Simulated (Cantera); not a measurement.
A closed system holds: 1 mol Si, 9.5 mol HBr, at 1625 K.

Equilibrium computed with Cantera from the NASA thermochemical tables; the gas is ideal and each condensed phase is pure. Candidate condensed phases: Br₂, Si; 19 gas species. The tables' values for SiBr₃, SiBr are old estimates; treat these amounts as uncertain. Kinetics and transport are ignored.

x: gas mole fraction; nothing condenses.

| P (Pa) | x HBr | x Br | x H₂ | x SiBr₂ | x SiBr₄ | x SiBr₃ | x H |
|---|---|---|---|---|---|---|---|
| 1 | 0.167 | 0.448 | 0.292 | 0.0715 | 7.07e-8 | 1.99e-5 | 0.0121 |
| 10 | 0.344 | 0.318 | 0.245 | 0.0872 | 4.35e-6 | 0.000173 | 0.00349 |
| 100 | ___ | ___ | ___ | 0.0944 | ___ | 0.00106 | ___ |
| 1000 | 0.671 | ___ | 0.147 | 0.0939 | ___ | 0.00467 | ___ |
| 10000 | 0.715 | 0.0266 | 0.151 | 0.0704 | 0.0246 | 0.0117 | 8.67e-5 |
| 100000 | 0.686 | 0.00714 | 0.194 | 0.0281 | 0.0706 | 0.0125 | 3.10e-5 |

**Question.** Complete the blanks.

**Answer.** 
- 100, x HBr: 0.537
- 100, x Br: 0.180
- 100, x H₂: 0.186
- 100, x SiBr₄: 0.000151
- 100, x H: 0.000963
- 1000, x Br: 0.0801
- 1000, x SiBr₄: 0.00297
- 1000, x H: 0.000271
